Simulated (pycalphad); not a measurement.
# Effect of Si content in Cu-Mg-Si

Computed with pycalphad from the COST 507 light-alloy database (1999), at 1 atm. The database dates from 1999; later assessments differ in places, in temperatures and in the compounds included. Amounts are mole fractions of atoms.

```tsv
alloy	liquidus (K)	first solid	solidus (K)	phases at 690 K
Cu-71.2Mg-3Si (at.%)	807	CUMG2	752	CUMG2 0.77, HCP_A3 0.14, MG2SI 0.09
Cu-71.2Mg-6Si (at.%)	908	MG2SI	752	CUMG2 0.68, MG2SI 0.18, HCP_A3 0.14
Cu-71.2Mg-12Si (at.%)	[?]	MG2SI	752	[?]
Cu-71.2Mg-24Si (at.%)	1298	MG2SI	752	MG2SI 0.72, CUMG2 0.14, HCP_A3 0.14
```

Problem. What belongs in the gaps?

Solution. 
- Cu-71.2Mg-12Si (at.%), liquidus (K): 1088
- Cu-71.2Mg-12Si (at.%), phases at 690 K: CUMG2 0.50, MG2SI 0.36, HCP_A3 0.14

Database names, with the compositions (at.%) that they take in these runs: CUMG2: Mg 67 Cu 33; MG2SI: Mg 67 Si 33. HCP_A3 is hcp.
